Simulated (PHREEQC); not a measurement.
Consider water at 25 °C with 41 mmol/kgw HF, 0.7 mmol/kgw (NH4)2SiF6, 0.45 mmol/kgw HBF4 and 36 mmol/kgw H2SO4. Closed to the air; pH follows from the charge balance.

Computed with PHREEQC (ion-association model, phreeqc.dat).

Task: Give the saturation index SI = log(IAP/K) of Chalcedony (SiO2), Quartz (SiO2), before anything precipitates. Which could form?

Result: Chalcedony -5.50; Quartz -5.07. All of them are undersaturated. (pH 1.38.)

SiF6-2 is the database's only silicon fluoride. Real BF4- forms and hydrolyses slowly; the run takes it at equilibrium.

A positive SI says that a solid can form, not how fast.
